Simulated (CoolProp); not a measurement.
A single-stage vapour-compression cycle with the fluid: evaporating at 322.15 K (dew point), condensing at 365.15 K (bubble point), superheat 8 K, subcooling 8 K, compressor efficiency 0.85, no pressure losses. The same conditions are run with several fluids, on thermodynamics alone (safety and materials aside).

The numbers come from the reference Helmholtz-energy equation of state of each fluid (R11: Jacobsen 1992; R152A: Outcalt 1996; R245ca: Zhou 2016; isopentane: Lemmon 2006; fluoroethane (R161): Wu 2012; chloromethane (R40): Thol 2014) in CoolProp.

```
fluid                cooling COP  pressure ratio  discharge temperature (K)  refrigerating effect (kJ/kg)  volumetric capacity (kJ/m³)
-------------------  -----------  --------------  -------------------------  ----------------------------  ---------------------------
R11                         5.72            3.02                      379.2                           144                         1760
R152A                       4.92            2.61                      385.3                           186                         6350
R245ca                      5.48            3.30                      365.8                           147                         1790
isopentane                  5.48            3.03                      365.2                           253                         1420
fluoroethane (R161)         4.62            2.45                      387.6                           216                         8230
chloromethane (R40)         5.31            2.54                      405.8                           289                         6840
```

The compression ends wet for: isopentane.
